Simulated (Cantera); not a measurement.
What does this Cantera script print?

```python
import numpy as np
import cantera as ct

gas = ct.Solution("gri30.yaml")
gas.TPX = 575, 13332, {'CH4': 1, 'C2H6': 0.041, 'C3H8': 0.74, 'O2': 6.49, 'N2': 24.4}
flame = ct.FreeFlame(gas, width=0.16)
flame.set_refine_criteria(ratio=3, slope=0.08, curve=0.16)
flame.transport_model = "unity-Lewis-number"
flame.solve(loglevel=0, auto=True)
z, T = flame.grid, flame.T
thick = (T[-1] - T[0]) / np.gradient(T, z).max()
show = ['CH4', 'C2H6', 'C3H8', 'H2', 'CH2O', 'H2O2']
print(f"laminar burning velocity  {flame.velocity[0] * 100:.3f} cm/s")
print(f"burnt temperature         {T[-1]:.1f} K")
print(f"thermal thickness         {thick * 1e3:.4f} mm")
print(f"grid points               {len(z)}")
z0 = z[flame.heat_release_rate.argmax()]
print(f"{'z/mm':>9s}{'T/K':>9s}{'u/(m/s)':>9s}" + "".join(f"{s:>11s}" for s in show))
rows = []
for k in (-3, -2, -1.5, -1, -0.5, -0.25, 0, 0.25, 0.5, 1, 2, 4, 8):
    zz = z0 + k * thick
    rows.append([k * thick, np.interp(zz, z, T), np.interp(zz, z, flame.velocity),
                 *(np.interp(zz, z, flame.X[gas.species_index(s)]) for s in show)])
    print(f"{rows[-1][0] * 1e3:9.3f}{rows[-1][1]:9.1f}{rows[-1][2]:9.3f}" + "".join(f"{x:11.3e}" for x in rows[-1][3:]))
```

It prints:

```
laminar burning velocity  117.529 cm/s
burnt temperature         2253.4 K
thermal thickness         2.2072 mm
grid points               143
     z/mm      T/K  u/(m/s)        CH4       C2H6       C3H8         H2       CH2O       H2O2
   -6.622    575.2    1.176  3.060e-02  1.255e-03  2.264e-02  4.794e-06  5.108e-07  2.638e-09
   -4.414    577.5    1.181  3.055e-02  1.257e-03  2.258e-02  6.219e-05  6.596e-06  3.391e-08
   -3.311    584.5    1.195  3.037e-02  1.262e-03  2.240e-02  2.344e-04  2.455e-05  1.250e-07
   -2.207    626.4    1.284  2.934e-02  1.295e-03  2.131e-02  1.268e-03  1.263e-04  6.224e-07
   -1.104    903.8    1.887  2.224e-02  1.398e-03  1.393e-02  8.360e-03  6.785e-04  3.241e-06
   -0.552   1256.6    2.687  1.274e-02  8.533e-04  5.083e-03  1.726e-02  1.039e-03  4.742e-06
    0.000   1628.7    3.562  2.887e-03  5.934e-05  2.079e-04  2.073e-02  5.408e-04  5.771e-07
    0.552   1753.9    3.853  1.777e-04  2.239e-07  3.560e-07  1.435e-02  4.550e-05  1.132e-07
    1.104   1778.5    3.905  6.144e-06  2.897e-10  1.947e-10  1.292e-02  1.572e-06  1.013e-07
    2.207   1806.3    3.960  1.153e-08  5.244e-15  1.132e-15  1.377e-02  2.897e-09  9.275e-08
    4.414   1845.4    4.034  2.441e-12  4.731e-20  2.327e-21  1.388e-02  1.257e-11  7.886e-08
    8.829   1901.6    4.138  2.359e-17  5.136e-26  1.315e-28  1.290e-02  1.102e-11  6.173e-08
   17.658   1977.0    4.277  3.459e-18  1.028e-30  1.990e-40  1.123e-02  9.795e-12  4.498e-08
```

Cantera simulation using GRI-Mech 3.0 (53 species, 325 reactions); the numbers are that mechanism's predictions, not measurements. GRI-Mech 3.0 was tuned for natural gas; its chemistry of propane as a main component is partial and can be far from experiment. Unity Lewis numbers drop preferential diffusion, which matters most where H2 and H carry the flame. Burning velocities carry a grid error of a few per cent, more on coarse grids.
